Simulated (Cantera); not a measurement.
Input (Python, Cantera) and output of one run.

```python
import numpy as np
import cantera as ct

gas_names = """
    C2H5OH C6H6 H2
""".split()
cond_names = """
    Ti3O5(a) Ti3O5(b) Ti3O5(L) TiO2(ru) TiO2(L) TiO(a) TiO(b) TiO(L) TiC(s) TiC(L)
""".split()


# ... load() reads the species with a 1 bar reference pressure and builds the phases ...
species = {s.name: s for s in load("nasa_gas.yaml", gas_names) + load("nasa_condensed.yaml", cond_names)}
# Each term lists the table entries of one substance; the one whose range holds T is used.
reactions = {
    '3 C2H5OH(g) + 3 Ti3O5 = 9 TiO2 + C6H6(g) + 6 H2(g)':
        [(-3, ['C2H5OH']), (-3, ['Ti3O5(a)', 'Ti3O5(b)', 'Ti3O5(L)']), (9, ['TiO2(ru)', 'TiO2(L)']), (1, ['C6H6']), (6, ['H2'])],
    'C6H6(g) + 12 TiO = 6 TiC + 6 TiO2 + 3 H2(g)':
        [(-1, ['C6H6']), (-12, ['TiO(a)', 'TiO(b)', 'TiO(L)']), (6, ['TiC(s)', 'TiC(L)']), (6, ['TiO2(ru)', 'TiO2(L)']), (3, ['H2'])],
}


def pick(names, T):
    return next(species[n] for n in names if species[n].thermo.min_temp <= T <= species[n].thermo.max_temp)


results = []
for label, terms in reactions.items():
    print(label)
    print("     T/K   dH/kJ  dS/(J/K)   dG/kJ   log10 K")
    for T in [300, 2050, 2100, 2150, 2200, 2250, 2300, 2350]:
        used = [(nu, pick(names, T)) for nu, names in terms]
        dH = sum(nu * s.thermo.h(T) for nu, s in used) / 1e6
        dS = sum(nu * s.thermo.s(T) for nu, s in used) / 1e3
        dG = dH - T * dS / 1e3
        logK = -dG * 1e6 / (ct.gas_constant * T * np.log(10))
        results.append((label, T, dH, dS, dG, logK, [s.name for _, s in used]))
        print(f"{T:8g} {dH:8.1f} {dS:8.1f} {dG:8.1f} {logK:8.2f}")
```

Output:

```
3 C2H5OH(g) + 3 Ti3O5 = 9 TiO2 + C6H6(g) + 6 H2(g)
     T/K   dH/kJ  dS/(J/K)   dG/kJ   log10 K
     300   -337.4    276.7   -420.4    73.19
    2050   -412.5    218.3   -860.1    21.91
    2100   -935.4    -36.7   -858.3    21.35
    2150   -337.3    244.1   -862.1    20.94
    2200   -336.0    244.7   -874.3    20.76
    2250   -334.8    245.2   -886.5    20.58
    2300   -333.5    245.8   -898.8    20.41
    2350   -332.3    246.3   -911.1    20.25
C6H6(g) + 12 TiO = 6 TiC + 6 TiO2 + 3 H2(g)
     T/K   dH/kJ  dS/(J/K)   dG/kJ   log10 K
     300   -343.9    152.9   -389.8    67.87
    2050  -1069.2   -224.6   -608.8    15.51
    2100  -1075.5   -227.6   -597.5    14.86
    2150   -677.4    -40.7   -589.8    14.33
    2200   -677.0    -40.6   -587.7    13.95
    2250   -676.5    -40.4   -585.7    13.60
    2300   -675.9    -40.1   -583.7    13.26
    2350   -675.1    -39.7   -581.7    12.93
```

Standard-state values (1 bar) from the NASA 1993 polynomials, evaluated with Cantera. TiC, TiO: taken at fixed stoichiometry. Condensed species are held in their standard states even where they would react or evaporate.
